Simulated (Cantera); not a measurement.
## Stirred combustor or abatement burner

A perfectly stirred reactor is fed with C₂H₄ : O₂ : N₂ = 1 : 2.7 : 13 (molar parts), equivalence ratio 1.1, at 11.0 bar; it is adiabatic with a 575 K inlet, and is followed from long to short residence time, starting on the burning branch (τ in s: 0.038, 0.019, 0.0093, 0.0046, 0.0023, 0.0011, 0.00055, 0.00027, 0.00013, 6.6e-05, 3.2e-05, 1.6e-05).

Computed with Cantera and GRI-Mech 3.0 (53 species, 325 reactions). GRI-Mech 3.0 was tuned for natural gas; its chemistry of ethylene as a main component is partial and can be far from experiment.

| τ (s) | T (K) | x C₂H₄ | x O₂ | x H₂ | x C₂H₂ | x O | x CH₂ | x NO₂ |
|---|---|---|---|---|---|---|---|---|
| 0.038 | 2362 | 8.43e-7 | 0.000369 | 0.00661 | 6.25e-6 | 4.63e-5 | 7.76e-8 | 7.95e-8 |
| 0.019 | 2359 | 1.54e-6 | 0.000481 | 0.00665 | 1.02e-5 | 5.75e-5 | 1.46e-7 | 8.94e-8 |
| 0.0093 | 2355 | 2.78e-6 | 0.000675 | 0.00674 | 1.56e-5 | 7.74e-5 | 2.71e-7 | 1.05e-7 |
| 0.0046 | 2348 | 4.81e-6 | 0.000981 | 0.00687 | 2.24e-5 | 0.000110 | 4.85e-7 | 1.27e-7 |
| 0.0023 | 2337 | 8.06e-6 | 0.00144 | 0.00707 | 3.07e-5 | 0.000161 | 8.34e-7 | 1.55e-7 |
| 0.0011 | 2322 | 1.38e-5 | 0.00216 | 0.00737 | 4.19e-5 | 0.000246 | 1.44e-6 | 1.87e-7 |
| 0.00055 | 2303 | 2.25e-5 | 0.00311 | 0.00776 | 5.56e-5 | 0.000367 | 2.35e-6 | 2.15e-7 |
| 0.00027 | 2276 | 3.73e-5 | 0.00444 | 0.00829 | 7.47e-5 | 0.000548 | 3.80e-6 | 2.35e-7 |
| 0.00013 | 2241 | 6.33e-5 | 0.00626 | 0.00897 | 0.000103 | 0.000807 | 6.10e-6 | 2.39e-7 |
| 6.6e-5 | 2200 | 0.000106 | 0.00847 | 0.00970 | 0.000142 | 0.00111 | 9.37e-6 | 2.25e-7 |
| 3.2e-5 | 2145 | 0.000193 | 0.0117 | 0.0105 | 0.000213 | 0.00147 | 1.49e-5 | 1.92e-7 |
| 1.6e-5 | 2075 | 0.000378 | 0.0163 | 0.0113 | 0.000344 | 0.00174 | 2.38e-5 | 1.45e-7 |
x: mole fraction; the columns are a selection and need not sum to one.
